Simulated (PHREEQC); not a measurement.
**Silver or lead bath (model solution)**

Consider water at 70 °C with 0.12 mol AgNO3 and 0.0013 mol KBr per kg of water. Closed to the air; pH follows from the charge balance.

Model: ion-association model, wateq4f.dat, run in PHREEQC.

Problem. Give the saturation index SI = log(IAP/K) of Bromyrite (AgBr), Ag2O (Ag2O), before anything precipitates. Which could form?

Solution. Bromyrite +3.22; Ag2O -1.08. Supersaturated: Bromyrite. (pH 6.31.)

At this temperature some constants are extrapolated from 25 °C, and those without enthalpy data are left unchanged.
